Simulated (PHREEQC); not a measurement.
Part of a PHREEQC output (ion-association model, wateq4f.dat) (species under 1e-09 mol/kgw left out):

```
Initial solution 1.

-----------------------------Solution composition------------------------------

	Elements           Molality       Moles

	As(5)             4.900e-05   4.900e-05
	K                 1.420e-03   1.420e-03
	P                 3.571e-02   3.571e-02

----------------------------Description of solution----------------------------

                                       pH  =   2.041      Charge balance
                                       pe  =   4.000
                        Activity of water  =   0.999
                 Ionic strength (mol/kgw)  =   1.154e-02
                       Mass of water (kg)  =   1.000e+00
                 Total alkalinity (eq/kg)  =  -3.434e-02
                       Temperature (°C)  =  82.00
                  Electrical balance (eq)  =  -2.132e-17
 Percent error, 100*(Cat-|An|)/(Cat+|An|)  =  -0.00
                               Iterations  =  11
                                  Total H  = 1.111183e+02
                                  Total O  = 5.564925e+01

----------------------------Distribution of species----------------------------

                                               Log       Log       Log    mole V
   Species          Molality    Activity  Molality  Activity     Gamma  cm³/mol

   H+              1.012e-02   9.094e-03    -1.995    -2.041    -0.046      0.00
   H2O             5.551e+01   9.992e-01     1.744    -0.000     0.000     18.56
As(5)         4.900e-05
   H3AsO4          3.511e-05   3.520e-05    -4.455    -4.453     0.001     (0)
   H2AsO4-         1.389e-05   1.228e-05    -4.857    -4.911    -0.054     (0)
K             1.420e-03
   K+              1.420e-03   1.252e-03    -2.848    -2.902    -0.055     (0)
P             3.571e-02
   H3PO4           2.418e-02   2.425e-02    -1.616    -1.615     0.001     (0)
   H2PO4-          1.153e-02   1.024e-02    -1.938    -1.990    -0.052     (0)
   HPO4-2          1.477e-07   9.138e-08    -6.830    -7.039    -0.209     (0)

------------------------------Saturation indices-------------------------------

  Phase               SI** log IAP   log K(355 K,   1 atm)

  As2O5(cr)       -16.24     -8.91    7.34  As2O5
  H2(g)           -12.08    -15.44   -3.36  H2
  H2O(g)           -0.27     -0.00    0.27  H2O
  O2(g)           -42.95    -46.06   -3.11  O2

**For a gas, SI = log10(fugacity). Fugacity = pressure * phi / 1 atm.
  For ideal gases, phi = 1.
```

Question: What share of the As does its main species hold, and what mean charge does dissolved As carry?

Answer: H3AsO4 holds 72 % of the As; over all its species the charge per As is -0.28.

This is a speciation only: nothing precipitates in the calculation. Species that the database lacks are ignored. H3PO4, which wateq4f.dat lacks, is added to it with the constant of phreeqc.dat. Constants without temperature data keep their 25 °C values here. Rows of some solids may be left out of the saturation table. The pe isn't typed and stays at its default of 4, so the indices of metals, sulfur and redox gases mean little. Solids whose constants lack an enthalpy keep their 25 °C log K in the table.
